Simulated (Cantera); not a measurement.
Cantera run, input and output.

```python
import numpy as np
import cantera as ct

gas = ct.Solution("gri30.yaml")


def delay(T, t_max=10):
    gas.TPX = T, 3100000, {'C2H4': 1, 'O2': 3.06, 'N2': 11.5}
    reactor = ct.IdealGasConstPressureReactor(gas, clone=False)
    net = ct.ReactorNet([reactor])
    net.rtol, net.atol = 1e-8, 1e-16
    while net.time < t_max:
        t_old, T_old = net.time, reactor.T
        net.step()
        if reactor.T > T + 400:  # ignition: a rise of 400 K
            return t_old + (T + 400 - T_old) / (reactor.T - T_old) * (net.time - t_old)
    return np.nan


taus = []
for T in [1175, 1250, 1325, 1400, 1475]:
    taus.append(delay(T))
    print(f"T0 = {T:6g} K   tau = {taus[-1]:.4e} s")

# d ln(tau) / d ln(k), from doubling and halving each rate constant
T, sens = 1175, []
for i in range(gas.n_reactions):
    gas.set_multiplier(2.0, i)
    up = delay(T)
    gas.set_multiplier(0.5, i)
    down = delay(T)
    gas.set_multiplier(1.0, i)
    sens.append((np.log(up / down) / np.log(4.0), gas.reaction(i).equation))
sens.sort(key=lambda x: -abs(x[0]))
print(f"sensitivities at {T} K")
for s, eq in sens[:10]:
    print(f"{s:8.3f}  {eq}")
```

It prints:

```
T0 =   1175 K   tau = 1.5853e-03 s
T0 =   1250 K   tau = 3.6616e-04 s
T0 =   1325 K   tau = 8.3972e-05 s
T0 =   1400 K   tau = 2.2014e-05 s
T0 =   1475 K   tau = 6.7360e-06 s
sensitivities at 1175 K
  -1.628  C2H3 + O2 <=> CH2CHO + O
   1.484  C2H3 + O2 <=> CH2O + HCO
  -0.801  H + O2 <=> O + OH
   0.733  CH2CO + H (+M) <=> CH2CHO (+M)
  -0.501  CH2CHO + O2 => 2 HCO + OH
  -0.281  C2H4 + H <=> C2H3 + H2
  -0.251  CH2CHO + O2 => CH2O + CO + OH
   0.236  H + O2 + N2 <=> HO2 + N2
   0.171  C2H4 + H (+M) <=> C2H5 (+M)
  -0.151  C2H3 + H (+M) <=> C2H4 (+M)
```

Computed with Cantera and GRI-Mech 3.0 (53 species, 325 reactions). GRI-Mech 3.0 was tuned for natural gas; its chemistry of ethylene as a main component is partial and can be far from experiment. The pressure lies above the range GRI-Mech 3.0 was tuned for (to about 10 atm).
